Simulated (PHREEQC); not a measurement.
Consider water at 25 °C with 0.025 mol HF, 0.00035 mol (CH3)4NF, 0.00042 mol H2SiF6 and 0.00068 mol H3PO4 per kg of water. Closed to the air; pH follows from the charge balance.

Computed with PHREEQC (ion-association model, wateq4f.dat).

```csv
quantity,before,after
pH,2.38,2.55
ionic strength (mol/kgw),0.00529,0.00338
F- (mol/kgw),0.00335,0.00242
H2F2 (mol/kgw),0.000994,0.000240
H2PO4- (mol/kgw),0.000432,0.000244
SI of Quartz (SiO2),-5.15,-3.92
```

Name the change that produced these shifts.
A) diluted 2-fold with water
B) diluted 100-fold with water
C) H3PO4 from 0.00068 to 0.00102 mol/kgw
D) H3PO4 from 0.00068 to 0.000612 mol/kgw
E) HF from 0.025 to 0.125 mol/kgw

A, diluted 2-fold with water

Precipitation was switched off in this run. (CH3)4N+ isn't in the database: it is added as a free cation with an ion size of 4 Å. wateq4f.dat counts part of the HF as a dimer, H2F2, which phreeqc.dat doesn't know; its constant is uncertain. H3PO4, which wateq4f.dat lacks, is added to it with the constant of phreeqc.dat. SiF6-2 is the database's only silicon fluoride.
